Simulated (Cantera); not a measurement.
Charge: 1 mol Si, 6.7 mol HBr, 0.55 mol N2, 0.0055 mol H2O, equilibrated at 54.0 Torr.

Equilibrium computed with Cantera from the NASA thermochemical tables; the gas is ideal and each condensed phase is pure. Candidate condensed phases: Br2, H2O, Si, SiO2, Si2N2O, Si3N4; 45 gas species. N2 is the only nitrogen source here; it is nearly inert below about 1500 K, so the nitride shown seldom forms there in practice. Mutual solubility and eutectic melting of coexisting phases are not modelled. The numbers say what is thermodynamically allowed, not how fast it happens.

Problem. What share of the Si ends up in condensed phases as a function of T (°C), at 650, 700, 750, 800, 850, 900, 950, 1000, 1050, 1100, 1150, 1200, 1250, 1300?

Solution. 
```json
[
 {"T (°C)": "650", "Si condensed (%)": "22.7", "as": "Si2N2O(s) + Si3N4(s)"},
 {"T (°C)": "700", "Si condensed (%)": "23.3", "as": "Si2N2O(s) + Si3N4(s)"},
 {"T (°C)": "750", "Si condensed (%)": "23.9", "as": "Si2N2O(s) + Si3N4(s)"},
 {"T (°C)": "800", "Si condensed (%)": "24.3", "as": "Si2N2O(s) + Si3N4(s)"},
 {"T (°C)": "850", "Si condensed (%)": "24.6", "as": "Si2N2O(s) + Si3N4(s)"},
 {"T (°C)": "900", "Si condensed (%)": "24.8", "as": "Si2N2O(s) + Si3N4(s)"},
 {"T (°C)": "950", "Si condensed (%)": "24.6", "as": "Si2N2O(s) + Si3N4(s)"},
 {"T (°C)": "1000", "Si condensed (%)": "23.8", "as": "Si2N2O(s) + Si3N4(s)"},
 {"T (°C)": "1050", "Si condensed (%)": "21.7", "as": "Si2N2O(s) + Si3N4(s)"},
 {"T (°C)": "1100", "Si condensed (%)": "17.1", "as": "Si2N2O(s) + Si3N4(s)"},
 {"T (°C)": "1150", "Si condensed (%)": "8.3", "as": "Si2N2O(s) + Si3N4(s)"},
 {"T (°C)": "1200", "Si condensed (%)": "1.1", "as": "Si2N2O(s)"},
 {"T (°C)": "1250", "Si condensed (%)": "1.1", "as": "Si2N2O(s)"},
 {"T (°C)": "1300", "Si condensed (%)": "0.9", "as": "Si2N2O(s)"}
]
```
